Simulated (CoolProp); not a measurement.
A single-stage vapour-compression cycle with isopentane: evaporating at 297.15 K (dew point), condensing at 349.15 K (bubble point), superheat 8 K, subcooling 5 K, compressor efficiency 0.7, no pressure losses. Each further row changes one setting.

Model: reference Helmholtz-energy equation of state, Lemmon 2006, in CoolProp. It is a short technical equation, of lower accuracy than the large ones.

| case | cooling COP | pressure ratio | discharge temperature (K) | refrigerating effect (kJ/kg) | volumetric capacity (kJ/m³) |
|---|---|---|---|---|---|
| as stated | 3.25 | 4.68 | 353.5 | 247 | 646 |
| evaporating temperature 302.15 K | 3.76 | 3.93 | 353.4 | 255 | 784 |
| condensing temperature 344.15 K | 3.72 | 4.13 | 349.5 | 260 | 679 |
| subcooling 10 K | 3.42 | 4.68 | 353.5 | 260 | 679 |
| superheat 18 K | 3.34 | 4.68 | 363.6 | 264 | 666 |
| compressor efficiency 0.6 | 2.79 | 4.68 | 359.7 | 247 | 646 |
